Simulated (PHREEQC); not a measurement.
Part of a PHREEQC output (ion-association model, phreeqc.dat) (species under 1e-09 mol/kgw left out):

```
Initial solution 1.

-----------------------------Solution composition------------------------------

	Elements           Molality       Moles

	B                 6.700e-03   6.700e-03
	F                 2.909e-02   2.909e-02
	P                 1.100e-01   1.100e-01
	Tma               1.900e-04   1.900e-04

----------------------------Description of solution----------------------------

                                       pH  =   1.562      Charge balance
                                       pe  =   4.000
    Specific Conductance (µS/cm,  21°C)  = 9599
                        Density (g/cm³)  =   1.00449
                               Volume (L)  =   1.00697
                        Activity of water  =   0.997
                 Ionic strength (mol/kgw)  =   3.163e-02
                       Mass of water (kg)  =   1.000e+00
                 Total alkalinity (eq/kg)  =  -1.389e-01
                       Temperature (°C)  =  21.00
                  Electrical balance (eq)  =  -6.461e-11
 Percent error, 100*(Cat-|An|)/(Cat+|An|)  =  -0.00
                               Iterations  =   9
                                  Total H  = 1.113584e+02
                                  Total O  = 5.594982e+01

----------------------------Distribution of species----------------------------

                                               Log       Log       Log    mole V
   Species          Molality    Activity  Molality  Activity     Gamma  cm³/mol

   H+              3.144e-02   2.744e-02    -1.502    -1.562    -0.059      0.00
   H2O             5.551e+01   9.974e-01     1.744    -0.001     0.000     18.05
B             6.700e-03
   BF4-            5.306e-03   4.499e-03    -2.275    -2.347    -0.072     (0)
   H3BO3           1.083e-03   1.091e-03    -2.965    -2.962     0.003     38.91
   BF3OH-          2.651e-04   2.247e-04    -3.577    -3.648    -0.072     (0)
   BF2(OH)2-       4.592e-05   3.893e-05    -4.338    -4.410    -0.072     (0)
   BF(OH)3-        8.722e-08   7.395e-08    -7.059    -7.131    -0.072     (0)
F             2.909e-02
   HF              6.758e-03   6.807e-03    -2.170    -2.167     0.003     12.31
   BF4-            5.306e-03   4.499e-03    -2.275    -2.347    -0.072     (0)
   BF3OH-          2.651e-04   2.247e-04    -3.577    -3.648    -0.072     (0)
   F-              2.110e-04   1.776e-04    -3.676    -3.750    -0.075     -1.24
   BF2(OH)2-       4.592e-05   3.893e-05    -4.338    -4.410    -0.072     (0)
   HF2-            5.295e-06   4.489e-06    -5.276    -5.348    -0.072     22.00
   BF(OH)3-        8.722e-08   7.395e-08    -7.059    -7.131    -0.072     (0)
P             1.100e-01
   H3PO4           8.420e-02   8.482e-02    -1.075    -1.072     0.003     47.18
   H2PO4-          2.580e-02   2.203e-02    -1.588    -1.657    -0.069     33.46
   HPO4-2          9.265e-08   4.873e-08    -7.033    -7.312    -0.279      7.36
Tma           1.900e-04
   Tma+            1.900e-04   1.606e-04    -3.721    -3.794    -0.073     (0)

------------------------------Saturation indices-------------------------------

  Phase               SI** log IAP   log K(294 K,   1 atm)

  H2(g)           -11.16    -14.26   -3.09  H2
  H2O(g)           -1.61     -0.00    1.61  H2O
  O2(g)           -62.32    -65.18   -2.86  O2

**For a gas, SI = log10(fugacity). Fugacity = pressure * phi / 1 atm.
  For ideal gases, phi = 1.
```

Task: What share of the P does its main species hold, and what mean charge does dissolved P carry?

Result: H3PO4 holds 77 % of the P; over all its species the charge per P is -0.23.

Precipitation was switched off in this run. Complexes and solids missing from the database can't appear. (CH3)4N+ isn't in the database: it is added as a free cation with an ion size of 4 Å. Real BF4- forms and hydrolyses slowly; the run takes it at equilibrium. Rows of some solids may be left out of the saturation table. The pe isn't typed and stays at its default of 4, so the indices of metals, sulfur and redox gases mean little. The printed conductance leaves out ions that have no diffusion coefficient in the database.
